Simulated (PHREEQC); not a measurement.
**Reverse-osmosis reject (model solution)**

Model water analysis in mg/kgw, 15 °C, pH 7.68: Na 1300; K 206; Ca 71.8; Mg 223; Cl 2440; S(6) as SO4 536; Alkalinity as HCO3 1.67; Ba 1.81.

Valence states are taken as typed.

All values are PHREEQC results (Pitzer model, pitzer.dat), not measurements.

Each row changes one thing in this solution. Precipitation was switched off in this run.

```csv
case,HCO3- (mol/kgw),CO2 (mol/kgw),CO3-2 (mol/kgw),MgOH+ (mol/kgw),MgCO3 (mol/kgw),HSO4- (mol/kgw),SI of Gypsum (CaSO4:2H2O),SI of Barite (BaSO4)
as made,2.65e-5,1.18e-6,1.24e-7,1.19e-7,9.88e-8,3.16e-9,-1.39,+1.83
Na from 1300 to 650 mg/kgw,2.65e-5,1.16e-6,1.17e-7,1.27e-7,1.04e-7,3.27e-9,-1.34,+1.88
pH from 7.68 to 8.18 at the same alkalinity,2.48e-5,3.49e-7,3.67e-7,3.76e-7,2.91e-7,9.99e-10,-1.39,+1.83
all concentrations times 4 at the same typed pH,0.000105,3.70e-6,9.27e-7,3.20e-7,9.05e-7,6.56e-9,-0.70,+2.47
S(6) from 536 to 268 mg/kgw,2.65e-5,1.19e-6,1.23e-7,1.22e-7,1.03e-7,1.59e-9,-1.66,+1.54
```

Some of these states are supersaturated (in Barite, for instance).
